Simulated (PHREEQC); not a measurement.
NaOH is added in steps, without added water, to 1 kg of water holding 0.0012 mol H2S, 0.00017 mol NaCl and 0.034 mol CdCl2, at 25 °C. The system is closed to oxygen. The system is closed to CO2. Only these solids could form: Cd(OH)2, CdOHCl, Greenockite, Halite.

Base run: PHREEQC, ion-association model, wateq4f.dat. Each further column changes one thing. The table gives CdCl+ (mol/kgw).

```
NaOH added (mol)      base  NaCl from 0.00017 to 1.7e-05 mol/kgw  NaCl from 0.00017 to 0.00085 mol/kgw  no solid may form
----------------  --------  ------------------------------------  ------------------------------------  -----------------
0                   0.0197                                0.0197                                0.0197             0.0197
0.0095              0.0154                                0.0153                                0.0154             0.0147
0.02217            0.00773                               0.00772                               0.00775            0.00737
0.03167            0.00208                               0.00208                               0.00209            0.00282
0.04433           0.000755                              0.000757                              0.000746           0.000455
0.05383           0.000646                              0.000648                              0.000640           0.000149
0.0665            0.000445                              0.000445                              0.000445            4.56e-5
0.076             7.33e-10                              7.31e-10                              7.41e-10            2.23e-5
```

The polysulfide entries of wateq4f.dat were taken out for this run. In at least one series the solution becomes supersaturated in solids that the run did not let form, among them Cd(OH)2, CdOHCl, Greenockite.
